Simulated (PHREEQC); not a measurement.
## Acid mine or pickling water (model solution)

A made-up water analysis in mg/kgw, 34 °C, pH 1.82, pe 11.7: Na 454; K 401; Ca 642; Mg 76.5; Cl 895; S(6) as SO4 3470; Li 6.97; N(5) as NO3 1.72; Pb 60.6.

Cl is adjusted to close the charge balance.
Valence states are taken as typed.

Model: ion-association model, phreeqc.dat, run in PHREEQC.

### Question
Give the saturation index SI = log(IAP/K) of Anglesite (PbSO4), Sylvite (KCl), Gypsum (CaSO4:2H2O), Halite (NaCl), before anything precipitates. Which could form?

### Answer
Anglesite +1.08; Sylvite -4.72; Gypsum -0.04; Halite -5.05. Supersaturated: Anglesite. (pH 1.82.)

A positive SI says that a solid can form, not how fast.
